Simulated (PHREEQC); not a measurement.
0.1 mol of Chalcedony (SiO2) is brought to equilibrium with 1 kg of water holding 0.01 mol/kgw NaCl, at 25 °C, the pH being set by adding NaOH or HCl. Oxygen is held at 0.21 atm. The system is closed to CO2. Only these solids could form: Chalcedony.

Model: ion-association model, phreeqc.dat, run in PHREEQC.

Predict H3SiO4- (mol/kgw) at pH = 4, 4.38, 7, 9.25, 10.


| pH | H3SiO4- (mol/kgw) |
|---|---|
| 4 | 4.60e-10 |
| 4.38 | 1.10e-9 |
| 7 | 4.59e-7 |
| 9.25 | 8.17e-5 |
| 10 | 0.000460 |

Species that the database lacks are ignored.
